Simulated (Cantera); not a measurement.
Feed: 1 mol (CH₃)₂SiCl₂, 0.12 mol HCl, a varied amount of H₂, at 100000 Pa.

Method: chemical equilibrium by Gibbs-energy minimisation in Cantera with the NASA 1993 tables (ideal gas, pure condensed phases). Candidate condensed phases: C, C₆H₆, C₇H₈, C₈H₁₈, Si, SiC; 109 gas species. The feed counts by its element totals alone. The tables' values for SiCl₃ are old estimates. Rates play no part.

Task: What condenses at these points (T in K, n(H₂) in mol): (1500, 200); (1700, 760); (1800, 200); (1200, 520); (1400, 240)?

Result: 
| T (K) | n(H₂) in mol | condensed phases | Si condensed (%) |
|---|---|---|---|
| 1500 | 200 | C + SiC | 99.9 |
| 1700 | 760 | C + SiC | 99.9 |
| 1800 | 200 | C + SiC | 99.8 |
| 1200 | 520 | SiC | 99.9 |
| 1400 | 240 | SiC | 100.0 |
